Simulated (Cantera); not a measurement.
What does this Cantera script print?

```python
import numpy as np
import cantera as ct

gas = ct.Solution("gri30.yaml")
gas.TPX = 775, 500000, {'C2H4': 1, 'O2': 4.76, 'N2': 17.9}
inlet = ct.Reservoir(gas, clone=True)
gas.equilibrate("HP")  # start burning
reactor = ct.IdealGasConstPressureReactor(gas, energy="on", clone=False)
exhaust = ct.Reservoir(gas, clone=True)
tau = [0.064, 0.029, 0.013, 0.0059, 0.0027, 0.0012, 0.00054, 0.00024, 0.00011, 5e-05, 2.2e-05, 1e-05, 4.5e-06][0]
for a, b in ((inlet, reactor), (reactor, exhaust)):
    ct.MassFlowController(a, b, mdot=lambda t: reactor.mass / tau)
net = ct.ReactorNet([reactor])
show = ['C2H4', 'O2', 'HCN', 'C2H6', 'CH4', 'H2']

rows = []
print(f"{'tau/s':>10s}{'T/K':>9s}" + "".join(f"{s:>11s}" for s in show))
for tau in [0.064, 0.029, 0.013, 0.0059, 0.0027, 0.0012, 0.00054, 0.00024, 0.00011, 5e-05, 2.2e-05, 1e-05, 4.5e-06]:
    net.initial_time = 0.0
    net.advance(30 * tau)
    before = gas.X
    net.advance(40 * tau)
    drift = np.max(np.abs(gas.X - before) / (gas.X + 1e-9))
    rows.append([gas.T, *gas[show].X, drift])
    print(f"{tau:10.3e}{gas.T:9.1f}" + "".join(f"{x:11.3e}" for x in gas[show].X))
```

Result:

```
     tau/s      T/K       C2H4         O2        HCN       C2H6        CH4         H2
 6.400e-02   2228.0  5.958e-07  7.253e-02  4.332e-08  7.186e-14  1.225e-08  1.981e-04
 2.900e-02   2229.2  1.262e-06  7.313e-02  5.775e-08  1.815e-13  2.567e-08  2.109e-04
 1.300e-02   2228.4  2.639e-06  7.358e-02  7.042e-08  5.125e-13  5.252e-08  2.362e-04
 5.900e-03   2224.5  5.228e-06  7.391e-02  8.109e-08  1.553e-12  1.000e-07  2.859e-04
 2.700e-03   2215.9  9.677e-06  7.423e-02  9.057e-08  4.801e-12  1.743e-07  3.800e-04
 1.200e-03   2200.0  1.721e-05  7.468e-02  9.924e-08  1.513e-11  2.875e-07  5.540e-04
 5.400e-04   2174.9  2.916e-05  7.538e-02  1.076e-07  4.531e-11  4.601e-07  8.318e-04
 2.400e-04   2137.0  4.952e-05  7.652e-02  1.219e-07  1.389e-10  7.828e-07  1.246e-03
 1.100e-04   2086.4  8.455e-05  7.826e-02  1.519e-07  4.396e-10  1.479e-06  1.777e-03
 5.000e-05   2018.3  1.546e-04  8.110e-02  2.145e-07  1.668e-09  3.401e-06  2.426e-03
 2.200e-05   1924.3  3.319e-04  8.631e-02  3.397e-07  9.499e-09  1.067e-05  3.204e-03
 1.000e-05   1792.7  9.692e-04  9.692e-02  5.571e-07  1.204e-07  5.322e-05  4.383e-03
 4.500e-06    775.0  4.227e-02  2.012e-01 -3.606e-21 -9.723e-19 -8.637e-18 -6.766e-17
```

Computed with Cantera and GRI-Mech 3.0 (53 species, 325 reactions). GRI-Mech 3.0 was tuned for natural gas; its chemistry of ethylene as a main component is partial and can be far from experiment.
